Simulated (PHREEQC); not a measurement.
0.12 g of hydrous ferric oxide (600 m²/g; 0.2 weak and 0.005 strong sites per Fe, Dzombak-Morel constants, diffuse double layer) in 1 kg of water with 0.01 mol/kgw of an inert sodium salt and 1.2e-06 mol MnCl2 and 3.7e-07 mol NaAsO2, at 25 °C; the pH is set by adding NaOH or the inert anion's acid. No oxygen is let in. No CO2 enters from the air. Nothing may precipitate in this run.

The series has 17 steps of pH, from 4 to 12.

Computed with PHREEQC (ion-association model, wateq4f.dat).

### Question
Near which pH is half of the Mn sorbed, and on which side is more sorbed?

### Answer
Near pH 6.9, with more sorbed at higher pH.

### Question
Near which pH is half of the As sorbed, and on which side is more sorbed?

### Answer
Near pH 10.8, with more sorbed at lower pH.
